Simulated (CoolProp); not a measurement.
Vapour-liquid equilibrium of R125 (1) + CF3OCH3 (HFE-143m) (2) at -7.95 °C; x and y are mole fractions of (1).

The numbers come from the multi-fluid Helmholtz-energy mixture model, Lemmon 2005 and Akasaka 2012; pair parameters Bell 2016 in CoolProp.

| x | bubble pressure, mixture model (MPa) | bubble pressure, Raoult's law (MPa) | y, mixture model | y, Raoult's law |
|---|---|---|---|---|
| 0.05 | 0.2056 | 0.2079 | 0.109 | 0.124 |
| 0.15 | 0.2347 | 0.2405 | 0.295 | 0.323 |
| 0.25 | 0.2652 | 0.2731 | 0.444 | 0.474 |
| 0.35 | 0.2969 | 0.3056 | 0.566 | 0.592 |
| 0.45 | 0.3293 | 0.3382 | 0.666 | 0.688 |
| 0.55 | 0.3624 | 0.3708 | 0.749 | 0.767 |
| 0.65 | 0.3961 | 0.4033 | 0.819 | 0.834 |
| 0.75 | 0.4301 | 0.4359 | (withheld) | 0.890 |
| 0.85 | 0.4646 | 0.4685 | (withheld) | 0.939 |
| 0.95 | 0.4996 | 0.5010 | (withheld) | 0.981 |

Task: What belongs in the gaps?

Result: 
- 0.75, y, mixture model: 0.880
- 0.85, y, mixture model: 0.932
- 0.95, y, mixture model: 0.979

The largest gap from Raoult's law is -2.8 % in bubble pressure, at x = 0.35. No azeotrope shows between x = 0.05 and 0.95.

The pair parameters rest on a limited set of measurements; away from them the model extrapolates.
